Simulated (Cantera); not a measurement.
**Reactions in the system H-N-O-V**

Standard-state values (1 bar) from the NASA 1993 polynomials, evaluated with Cantera. Values are per mole of reaction as written; species without (g) are pure solids or liquids, kept so even where they would boil at 1 bar. VO: taken at fixed stoichiometry.

2 NH₃(g) + 10 VO → 2 NO₂(g) + 10 V + 3 H₂O₂(g)

```tsv
T (K)	ΔH° (kJ)	ΔS° (J/K)	ΔG° (kJ)	log10 K	condensed phases
300	4069.0	696.6	3860.0	-672.08	VO(s), V(s)
1900	3868.9	488.2	2941.4	-80.86	VO(s), V(s)
2100	3299.3	211.6	2855.1	-71.01	VO(l), V(s)
2300	3531.2	317.4	2801.2	-63.62	VO(l), V(l)
2500	3537.5	320.0	2737.5	-57.19	VO(l), V(l)
2700	3544.1	322.5	2673.2	-51.72	VO(l), V(l)
2900	3550.9	325.0	2608.4	-46.98	VO(l), V(l)
```
